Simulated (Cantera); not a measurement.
Feed: 1 mol CHF3, 0.22 mol Si, equilibrated at 1152 °C and 2.30e-5 bar.

Cantera equilibrium calculation (NASA polynomials, part measured and part estimated; ideal gas, pure solids and liquids). Candidate condensed phases: C, C6H6, C7H8, C8H18, Si, SiC; 113 gas species. Gases not in the tables: C2F6 and larger saturated fluorocarbons. Kinetics and transport are ignored.

Base state: HF 0.666, CF4 0.186, SiF4 0.146, CF2 0.00118, F 0.00102, CF3 4.91e-5 (mole fractions); condensed: C(graphite).

### Question
What changes in the equilibrium state with this change: temperature from 1152 °C to 1802 °C?

### Answer
```csv
species,before,after
F,0.00102,0.448
HF,0.666,0.435
SiF4,0.146,0.0946
CF4,0.186,1.91e-5
CF2,0.00118,0.0185
CF,8.29e-8,0.00297
SiF3,7.43e-8,0.00106
"C(graphite), mol",0.719,0.950
```
The tables' values for SiF3 are old estimates; treat these amounts as uncertain.
